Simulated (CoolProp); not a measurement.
The fluid at 298.15 K and 0.0791 MPa expands adiabatically to 0.00756 MPa with isentropic efficiency 1. The same conditions are run with several fluids, on thermodynamics alone (safety and materials aside).

Computed with CoolProp (reference Helmholtz-energy equation of state of each fluid (R142b: Lemmon 2006; R245fa: Akasaka 2015; R13: Platzer 1990; C3F8 (R218): Lemmon 2006; R1234ze(E): Thol 2016)). The equations of Platzer and Polt are older, rougher fits.

Question: Rank R142b, R245fa, R13, C3F8 (R218), R1234ze(E) by work (kJ/kg), highest first.

Answer: R142b (50.6), R13 (47.7), R1234ze(E) (45.7), R245fa (39.1), C3F8 (R218) (28.7)

```json
[
 {"fluid": "R142b", "final temperature (K)": "230.3", "final density (kg/m³)": "0.399"},
 {"fluid": "R245fa", "final temperature (K)": "247.9", "final density (kg/m³)": "0.494"},
 {"fluid": "R13", "final temperature (K)": "216.2", "final density (kg/m³)": "0.440"},
 {"fluid": "C3F8 (R218)", "final temperature (K)": "259.3", "final density (kg/m³)": "0.661"},
 {"fluid": "R1234ze(E)", "final temperature (K)": "241.6", "final density (kg/m³)": "0.431"}
]
```
